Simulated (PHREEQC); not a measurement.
Solution (25 °C): 8.9 mmol/kgw NaH2PO4, 3.8 mmol/kgw NaOH and 190 mmol/kgw NaCl. It is in equilibrium with CO2 at log p = -3.5 (atm). Otherwise closed; pH follows from the charge balance.

All values are PHREEQC results (ion-association model, wateq4f.dat), not measurements.

Precipitation was switched off in this run.

Q: Order these P species by the share of P that they hold, largest first: NaHPO4-, HPO4-2, H2PO4-.

A: H2PO4- (58 %), HPO4-2 (38 %), NaHPO4- (4.4 %)

Q: Order these C species by the share of C that they hold, largest first: CO2, HCO3-, NaHCO3.

A: HCO3- (69 %), CO2 (26 %), NaHCO3 (4.2 %)

The pH is 6.62 and the ionic strength 0.206 mol/kgw. Species that the database lacks are ignored. H3PO4, which wateq4f.dat lacks, is added to it with the constant of phreeqc.dat.
